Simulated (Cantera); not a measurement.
Input: 1 mol CHF3, 0.073 mol H2, at 1698 K and 32000 Pa.

Equilibrium computed with Cantera from the NASA thermochemical tables; the gas is ideal and each condensed phase is pure. Candidate condensed phases: C, C6H6, C7H8, C8H18; 95 gas species. Gases not in the tables: C2F6 and larger saturated fluorocarbons. Equilibrium is a limit: real reactors are often held back by kinetics, nucleation or transport.

Base state: HF 0.712, CF4 0.287, CF2 0.000548, CF3 0.000136, F 6.56e-5, CHF3 1.43e-5 (mole fractions); condensed: C(graphite).

### Question
What changes in the equilibrium state with this change: H2 from 0.073 to 16 mol?

### Answer
```json
[
 {"species": "H2", "before": "7.25e-8", "after": "0.833"},
 {"species": "HF", "before": "0.712", "after": "0.167"},
 {"species": "CH4", "before": "<1e-9", "after": "0.000245"},
 {"species": "CF4", "before": "0.287", "after": "<1e-9"},
 {"species": "CF2", "before": "0.000548", "after": "<1e-9"},
 {"species": "CF3", "before": "0.000136", "after": "<1e-9"},
 {"species": "C2H2 (acetylene)", "before": "<1e-9", "after": "6.00e-5"},
 {"species": "F", "before": "6.56e-5", "after": "4.53e-9"},
 {"species": "C(graphite), mol", "before": "0.536", "after": "0.993"}
]
```

### Question
What changes in the equilibrium state with this change: CHF3 replaced by C2F6?

### Answer
```tsv
species	before	after
CF4	0.287	0.908
HF	0.712	0.0907
CF2	0.000548	0.000974
CHF3	1.43e-5	3.23e-6
CF3	0.000136	0.000322
F	6.56e-5	8.74e-5
C(graphite), mol	0.536	0.536
```
The feed counts by its element totals alone.
